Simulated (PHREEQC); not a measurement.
PHREEQC input (ion-association model, wateq4f.dat):

```
SOLUTION 1
  temp 65
  units mol/kgw
  pH 7 charge
  S(6) 0.082
  Ni 0.016
  Na 0.0012
  Mn(2) 0.066
END
```

Output:

```
Initial solution 1.

-----------------------------Solution composition------------------------------

	Elements           Molality       Moles

	Mn(2)             6.600e-02   6.600e-02
	Na                1.200e-03   1.200e-03
	Ni                1.600e-02   1.600e-02
	S(6)              8.200e-02   8.200e-02

----------------------------Description of solution----------------------------

                                       pH  =   8.016      Charge balance
                                       pe  =   4.000
                        Activity of water  =   0.998
                 Ionic strength (mol/kgw)  =   1.519e-01
                       Mass of water (kg)  =   1.000e+00
                 Total alkalinity (eq/kg)  =   1.200e-03
                       Temperature (°C)  =  65.00
                  Electrical balance (eq)  =  -6.106e-16
 Percent error, 100*(Cat-|An|)/(Cat+|An|)  =  -0.00
                               Iterations  =   9
                                  Total H  = 1.110136e+02
                                  Total O  = 5.583542e+01

----------------------------Distribution of species----------------------------

                                               Log       Log       Log    mole V
   Species          Molality    Activity  Molality  Activity     Gamma  cm³/mol

   OH-             1.749e-05   1.245e-05    -4.757    -4.905    -0.148     (0)
   H+              1.211e-08   9.644e-09    -7.917    -8.016    -0.099      0.00
   H2O             5.551e+01   9.979e-01     1.744    -0.001     0.000     18.37
H(0)          8.950e-28
   H2              4.475e-28   4.635e-28   -27.349   -27.334     0.015     (0)
Mn(2)         6.600e-02
   MnSO4           3.647e-02   3.777e-02    -1.438    -1.423     0.015     (0)
   Mn+2            2.893e-02   9.529e-03    -1.539    -2.021    -0.482     (0)
   MnOH+           6.061e-04   4.492e-04    -3.217    -3.348    -0.130     (0)
   Mn(OH)3-        2.258e-13   1.673e-13   -12.646   -12.776    -0.130     (0)
Na            1.200e-03
   Na+             1.121e-03   8.311e-04    -2.950    -3.080    -0.130     (0)
   NaSO4-          7.920e-05   5.924e-05    -4.101    -4.227    -0.126     (0)
Ni            1.600e-02
   Ni+2            8.204e-03   2.486e-03    -2.086    -2.604    -0.519     (0)
   NiSO4           7.211e-03   7.468e-03    -2.142    -2.127     0.015     (0)
   NiOH+           5.713e-04   4.239e-04    -3.243    -3.373    -0.130     (0)
   Ni(SO4)2-2      1.111e-05   3.367e-06    -4.954    -5.473    -0.519     (0)
   Ni(OH)2         2.571e-06   2.662e-06    -5.590    -5.575     0.015     (0)
   Ni(OH)3-        3.713e-09   2.755e-09    -8.430    -8.560    -0.130     (0)
O(0)          8.995e-27
   O2              4.498e-27   4.658e-27   -26.347   -26.332     0.015     (0)
S(6)          8.200e-02
   SO4-2           3.822e-02   1.137e-02    -1.418    -1.944    -0.526     (0)
   MnSO4           3.647e-02   3.777e-02    -1.438    -1.423     0.015     (0)
   NiSO4           7.211e-03   7.468e-03    -2.142    -2.127     0.015     (0)
   NaSO4-          7.920e-05   5.924e-05    -4.101    -4.227    -0.126     (0)
   Ni(SO4)2-2      1.111e-05   3.367e-06    -4.954    -5.473    -0.519     (0)
   HSO4-           3.925e-08   2.873e-08    -7.406    -7.542    -0.135     (0)

------------------------------Saturation indices-------------------------------

  Phase               SI** log IAP   log K(338 K,   1 atm)

  Birnessite       -5.56     38.04   43.60  MnO2
  Bunsenite         3.05     13.43   10.38  NiO
  H2(g)           -24.03    -27.33   -3.30  H2
  H2O(g)           -0.60     -0.00    0.60  H2O
  Hausmannite      13.76     66.06   52.30  Mn3O4
  Manganite         0.68     26.02   25.34  MnOOH
  Mirabilite       -8.65     -8.11    0.53  Na2SO4:10H2O
  MnSO4            -5.29     -3.97    1.33  MnSO4
  Morenosite       -2.45     -4.55   -2.11  NiSO4:7H2O
  Ni(OH)2          -0.01     13.43   13.44  Ni(OH)2
  Ni4(OH)6SO4       3.73     35.73   32.00  Ni4(OH)6SO4
  Nsutite          -4.52     38.04   42.56  MnO2
  O2(g)           -23.25    -26.33   -3.08  O2
  Pyrochroite      -1.19     14.01   15.20  Mn(OH)2
  Pyrolusite        2.31     38.04   35.73  MnO2
  Retgersite       -2.61     -4.55   -1.94  NiSO4:6H2O
  Thenardite       -7.88     -8.10   -0.23  Na2SO4

**For a gas, SI = log10(fugacity). Fugacity = pressure * phi / 1 atm.
  For ideal gases, phi = 1.
```

This is a speciation only: nothing precipitates in the calculation. In wateq4f.dat the enthalpy of Ni(OH)2 has the wrong sign, so its saturation index can't be trusted away from 25 °C. Constants without temperature data keep their 25 °C values here. Rows of some solids may be left out of the saturation table. The pe isn't typed and stays at its default of 4, so the indices of metals, sulfur and redox gases mean little. Solids whose constants lack an enthalpy keep their 25 °C log K in the table.
